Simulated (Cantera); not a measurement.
A freely propagating, adiabatic, planar premixed flame of 7.04 % C₂H₆, 15.5 % O₂, 77.5 % N₂, equivalence ratio 1.6, unburnt at 450 K and 0.128 atm; mixture-averaged transport, grid criteria slope 0.08 and curve 0.16, no radiation.

Model: GRI-Mech 3.0 (53 species, 325 reactions), integrated in Cantera. Burning velocities carry a grid error of a few per cent, more on coarse grids.

**Question.** Predict: laminar burning velocity; thermal thickness; peak x(CH₄); peak x(C₂H₄); peak x(H₂).

**Answer.** 
- laminar burning velocity: 27.2 cm/s
- thermal thickness: 5.93 mm
- peak x(CH₄): 0.00644
- peak x(C₂H₄): 0.00958
- peak x(H₂): 0.0772
